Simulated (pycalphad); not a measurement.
Computed with pycalphad from the COST 507 light-alloy database (1999), at 1 atm. The data set is of 1999 and partly superseded. Amounts are mole fractions of atoms.

Task: Give the equilibrium state of Mg-0.3229Si-5.844Cu (wt.%) at 750 K.

Result: hcp, fraction 0.923, with <0.01 Si, 0.11 Cu wt.%; CUMG2, fraction 0.068, with no Si, 56.7 Cu wt.%; MG2SI, fraction 0.009, with 36.6 Si, no Cu wt.%.

Task: Give the equilibrium state of Mg-0.3229Si-5.844Cu (wt.%) at 900 K.

Result: 
```
T = 900.00 K, P = 101325 Pa, N = 1 mol of atoms
G = -41167 J/mol, H = 24197 J/mol, S = 72.63 J/(mol K)  (SER reference)
chemical potentials (J/mol): Mg -39903, Si -94434, Cu -87543
phase             fraction      x(Mg)      x(Si)      x(Cu)
LIQUID              0.9276     0.9719     0.0031     0.0250
HCP_A3              0.0724     0.9999   4.12e-06   0.000111
```

Database names, with the compositions (at.%) that they take in these runs: CUMG2: Mg 67 Cu 33; MG2SI: Mg 67 Si 33. HCP_A3 is hcp. An entry "none" or "no" means that the model of the phase leaves that element out.
